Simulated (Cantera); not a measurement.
What does this Cantera script print?

```python
import numpy as np
import cantera as ct

gas_names = """
    O2 NO
""".split()
cond_names = """
    VN(s) VO(s) VO(L)
""".split()


# ... load() reads the species with a 1 bar reference pressure and builds the phases ...
species = {s.name: s for s in load("nasa_gas.yaml", gas_names) + load("nasa_condensed.yaml", cond_names)}
# Each term lists the table entries of one substance; the one whose range holds T is used.
reactions = {
    'VN + O2(g) = NO(g) + VO':
        [(-1, ['VN(s)']), (-1, ['O2']), (1, ['NO']), (1, ['VO(s)', 'VO(L)'])],
}


def pick(names, T):
    return next(species[n] for n in names if species[n].thermo.min_temp <= T <= species[n].thermo.max_temp)


results = []
for label, terms in reactions.items():
    print(label)
    print("     T/K   dH/kJ  dS/(J/K)   dG/kJ   log10 K")
    for T in [300, 1498, 1598, 1698, 1798, 1898, 1998, 2098, 2198, 2298]:
        used = [(nu, pick(names, T)) for nu, names in terms]
        dH = sum(nu * s.thermo.h(T) for nu, s in used) / 1e6
        dS = sum(nu * s.thermo.s(T) for nu, s in used) / 1e3
        dG = dH - T * dS / 1e3
        logK = -dG * 1e6 / (ct.gas_constant * T * np.log(10))
        results.append((label, T, dH, dS, dG, logK, [s.name for _, s in used]))
        print(f"{T:8g} {dH:8.1f} {dS:8.1f} {dG:8.1f} {logK:8.2f}")
```

Output:

```
VN + O2(g) = NO(g) + VO
     T/K   dH/kJ  dS/(J/K)   dG/kJ   log10 K
     300   -123.3      7.4   -125.6    21.86
    1498   -116.0     16.9   -141.4     4.93
    1598   -115.2     17.5   -143.1     4.68
    1698   -114.3     18.1   -144.9     4.46
    1798   -113.3     18.6   -146.7     4.26
    1898   -112.3     19.1   -148.6     4.09
    1998   -111.2     19.7   -150.6     3.94
    2098    -56.2     46.3   -153.5     3.82
    2198    -56.6     46.2   -158.1     3.76
    2298    -57.1     46.0   -162.7     3.70
```

Cantera with NASA thermochemical tables; ideal gases at 1 bar, condensed phases pure. VN, VO: taken at fixed stoichiometry. Condensed species are held in their standard states even where they would react or evaporate.
